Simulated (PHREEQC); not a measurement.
A solution holds 130 mmol/kgw TMAH, 19 mmol/kgw CO2 and 15 mmol/kgw K3PO4, at 25 °C. Closed to the air; pH follows from the charge balance.

Model: ion-association model, wateq4f.dat, run in PHREEQC.

Each row changes one thing in this solution. No solid was allowed to form.

```tsv
case	pH	ionic strength (mol/kgw)	PO4-3 (mol/kgw)	HPO4-2 (mol/kgw)	KHPO4- (mol/kgw)	H2PO4- (mol/kgw)
as made	12.81	0.237	0.0140	0.000980	2.29e-5	9.30e-10
TMAH from 0.13 to 0.013 mol/kgw	9.97	0.0811	0.000187	0.0143	0.000486	1.25e-5
K3PO4 from 0.015 to 0.0015 mol/kgw	12.83	0.158	0.00139	0.000112	3.05e-7	1.14e-10
temperature from 25 to 65 °C	11.74	0.230	0.0109	0.00404	8.66e-5	3.52e-8
CO2 left out	12.96	0.218	0.0143	0.000728	1.76e-5	4.98e-10
TMAH replaced by (CH3)4NF at the same molality	7.42	0.186	6.13e-7	0.0118	0.000299	0.00294
TMAH left out	7.52	0.0561	4.67e-7	0.0115	0.000439	0.00306
```

(CH3)4N+ isn't in the database: it is added as a free cation with an ion size of 4 Å. H3PO4, which wateq4f.dat lacks, is added to it with the constant of phreeqc.dat. Away from 25 °C the constants follow the database's enthalpies or fits; those with neither stay at their 25 °C values.
